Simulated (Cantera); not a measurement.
## Abatement and gas-phase synthesis: HF + SO2 + N2

Charge: 1 mol HF, 0.14 mol SO2, 0.18 mol N2, at 1350 K and 180 bar.

These are equilibrium values from Cantera (NASA tables, ideal gas, pure condensed phases), not measurements of a reactor. Candidate condensed phases: H2O, H2SO4, S; 62 gas species. The ideal-gas law is rough above about 30 bar. The tables' values for SOF2 are old estimates; treat these amounts as uncertain. Rates play no part.

| Item | Value |
|---|---|
| x(HF) | 0.755 |
| x(N2) | 0.137 |
| x(SO2) | 0.106 |
| x(H2F2) | 0.00167 |
| x(H2O) | 0.000148 |
| x(SOF2) | 9.78e-5 |
| x(SO2F2) | 4.11e-5 |
| x(SO) | 8.57e-6 |
| x(S2F2 (SSF2)) | 7.46e-6 |
| gas amount | 1.318 mol |
| log10 activity of S(l) (absent) | -2.87 |
